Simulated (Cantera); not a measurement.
A perfectly stirred reactor is fed with C₂H₆ : O₂ : N₂ = 1 : 2.92 : 11 (molar parts), equivalence ratio 1.2, at 0.247 atm; it is adiabatic with a 450 K inlet, and is followed from long to short residence time, starting on the burning branch (τ in s: 0.064, 0.019, 0.0058, 0.0017, 0.00053, 0.00016, 4.8e-05, 1.4e-05, 4.3e-06).

Computed with Cantera and GRI-Mech 3.0 (53 species, 325 reactions).

**Question.** Predict: blow-out, bracketed by the residence times tried; x(C₂H₆) at τ = 64.0 ms; x(O₂) at τ = 64.0 ms; x(CO) at τ = 64.0 ms; x(NO) at τ = 64.0 ms; x(C₂H₄) at τ = 64.0 ms; x(C₂H₆) at τ = 0.530 ms; x(O₂) at τ = 0.530 ms; x(CO) at τ = 0.530 ms; x(NO) at τ = 0.530 ms; x(C₂H₄) at τ = 0.530 ms.

**Answer.** 
- blow-out, bracketed by the residence times tried = burning at 0.530 ms, out at 0.160 ms
- x(C₂H₆) at τ = 64.0 ms = 8.75e-7
- x(O₂) at τ = 64.0 ms = 0.00295
- x(CO) at τ = 64.0 ms = 0.0550
- x(NO) at τ = 64.0 ms = 0.000585
- x(C₂H₄) at τ = 64.0 ms = 9.38e-7
- x(C₂H₆) at τ = 0.530 ms = 9.78e-5
- x(O₂) at τ = 0.530 ms = 0.0130
- x(CO) at τ = 0.530 ms = 0.0650
- x(NO) at τ = 0.530 ms = 0.000119
- x(C₂H₄) at τ = 0.530 ms = 5.26e-5
